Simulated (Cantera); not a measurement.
A closed system holds: 1 mol SiC, 0.1 mol CO2, 790 mol N2, held at 2198 K and 1 atm.

Method: chemical equilibrium by Gibbs-energy minimisation in Cantera with the NASA 1993 tables (ideal gas, pure condensed phases). Candidate condensed phases: C, Si, SiC, SiO2, Si2N2O, Si3N4; 34 gas species. The tables' values for SiN are old estimates; treat these amounts as uncertain. Rates play no part.

Base state: N2 1.000, CO 0.000238, Si 8.01e-5, SiO 1.49e-5, SiN 1.37e-5 (mole fractions); condensed: SiC(s).

Task: What changes in the equilibrium state with this change: N2 from 790 to 8.2 mol?

Result: 
| species | before | after |
|---|---|---|
| N2 | 1.000 | 0.976 |
| CO | 0.000238 | 0.0180 |
| SiO | 1.49e-5 | 0.00582 |
| Si2N | 3.39e-6 | 1.74e-5 |
| Si | 8.01e-5 | 0.000182 |
| Si2C | 4.67e-6 | 1.06e-5 |
| SiC(s), mol | 0.900 | 0.949 |

Task: What changes in the equilibrium state with this change: pressure from 1 atm to 1.30e-6 bar?

Result: 
```tsv
species	before	after
N2	1.000	0.997
Si	8.01e-5	0.00126
CN	2.79e-6	0.000896
C	<1e-9	0.000196
SiO	1.49e-5	<1e-9
SiC(s), mol	0.900	0
```
